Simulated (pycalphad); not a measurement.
All values are pycalphad results on the COST 507 light-alloy database (1999) (1 atm), not direct measurements. The database dates from 1999; later assessments differ in places, in temperatures and in the compounds included.

## Al-7.069Si-4.596C (wt.%): equilibrium cooling sequence

```json
[
 {"T (K)": "1473.1", "phases above": "AL4C3 + liquid", "phases below": "AL4C3 + AL8SIC7 + liquid"},
 {"T (K)": "1374.0", "phases above": "AL4C3 + AL8SIC7 + liquid", "phases below": "AL8SIC7 + liquid"},
 {"T (K)": "891.4", "phases above": "AL8SIC7 + liquid", "phases below": "AL8SIC7 + fcc + liquid"},
 {"T (K)": "877.7", "phases above": "AL8SIC7 + fcc + liquid", "phases below": "AL4SIC4 + fcc + liquid"},
 {"T (K)": "850.1", "phases above": "AL4SIC4 + fcc + liquid", "phases below": "AL4SIC4 + diamond (Si) + fcc"},
 {"T (K)": "698 ± 1", "phases above": "AL4SIC4 + diamond (Si) + fcc", "phases below": "AL8SIC7 + diamond (Si) + fcc"}
]
```

Changes were sought between steps of 40 K, so a narrower field can be missed. At the top of the range, 1850 K, the alloy is not yet fully liquid: it holds liquid + AL4C3.

Database names, with the compositions (at.%) that they take in these runs: AL4C3: Al 57 C 43; AL8SIC7: Al 50 C 44 Si 6; AL4SIC4: Al 44 C 44 Si 11.
